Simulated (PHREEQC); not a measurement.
PHREEQC input (ion-association model, phreeqc.dat):

```
SOLUTION 1
  temp 25
  units mol/kgw
  pH 7 charge
  S(6) 0.005
  Cl 0.00302
  Ca 0.0012
  Cu(2) 0.00031
END
```

Output (species under 1e-10 mol/kgw left out):

```
Initial solution 1.

-----------------------------Solution composition------------------------------

	Elements           Molality       Moles

	Ca                1.200e-03   1.200e-03
	Cl                3.020e-03   3.020e-03
	Cu(2)             3.100e-04   3.100e-04
	S(6)              5.000e-03   5.000e-03

----------------------------Description of solution----------------------------

                                       pH  =   2.122      Charge balance
                                       pe  =   4.000
    Specific Conductance (µS/cm,  25°C)  = 3524
                        Density (g/cm³)  =   0.99756
                               Volume (L)  =   1.00311
                        Activity of water  =   1.000
                 Ionic strength (mol/kgw)  =   1.521e-02
                       Mass of water (kg)  =   1.000e+00
                 Total alkalinity (eq/kg)  =  -1.000e-02
                       Temperature (°C)  =  25.00
                  Electrical balance (eq)  =   3.201e-16
 Percent error, 100*(Cat-|An|)/(Cat+|An|)  =   0.00
                               Iterations  =  10
                                  Total H  = 1.110224e+02
                                  Total O  = 5.552622e+01

----------------------------Distribution of species----------------------------

                                               Log       Log       Log    mole V
   Species          Molality    Activity  Molality  Activity     Gamma  cm³/mol

   H+              8.390e-03   7.545e-03    -2.076    -2.122    -0.046      0.00
   H2O             5.551e+01   9.997e-01     1.744    -0.000     0.000     18.07
Ca            1.200e-03
   Ca+2            9.805e-04   6.091e-04    -3.009    -3.215    -0.207    -17.86
   CaSO4           2.078e-04   2.086e-04    -3.682    -3.681     0.002      7.50
   CaHSO4+         1.170e-05   1.034e-05    -4.932    -4.985    -0.054     (0)
Cl            3.020e-03
   Cl-             3.019e-03   2.662e-03    -2.520    -2.575    -0.055     18.16
   CuCl+           1.262e-06   1.114e-06    -5.899    -5.953    -0.054      0.72
   CuCl2           1.587e-09   1.593e-09    -8.799    -8.798     0.002     31.02
Cu(2)         3.100e-04
   Cu+2            2.478e-04   1.555e-04    -3.606    -3.808    -0.202    -26.34
   CuSO4           6.092e-05   6.113e-05    -4.215    -4.214     0.002     13.09
   CuCl+           1.262e-06   1.114e-06    -5.899    -5.953    -0.054      0.72
   CuCl2           1.587e-09   1.593e-09    -8.799    -8.798     0.002     31.02
   CuOH+           2.334e-10   2.060e-10    -9.632    -9.686    -0.054     (0)
S(6)          5.000e-03
   SO4-2           3.121e-03   1.925e-03    -2.506    -2.715    -0.210     14.86
   HSO4-           1.598e-03   1.412e-03    -2.796    -2.850    -0.054     40.36
   CaSO4           2.078e-04   2.086e-04    -3.682    -3.681     0.002      7.50
   CuSO4           6.092e-05   6.113e-05    -4.215    -4.214     0.002     13.09
   CaHSO4+         1.170e-05   1.034e-05    -4.932    -4.985    -0.054     (0)

------------------------------Saturation indices-------------------------------

  Phase               SI** log IAP   log K(298 K,   1 atm)

  Gypsum           -1.35     -5.93   -4.58  CaSO4:2H2O
  H2(g)           -12.29    -15.39   -3.10  H2
  H2O(g)           -1.50     -0.00    1.50  H2O
  O2(g)           -58.70    -61.59   -2.89  O2

**For a gas, SI = log10(fugacity). Fugacity = pressure * phi / 1 atm.
  For ideal gases, phi = 1.
```

Precipitation was switched off in this run. Rows of some solids may be left out of the saturation table. The pe isn't typed and stays at its default of 4, so the indices of metals, sulfur and redox gases mean little.
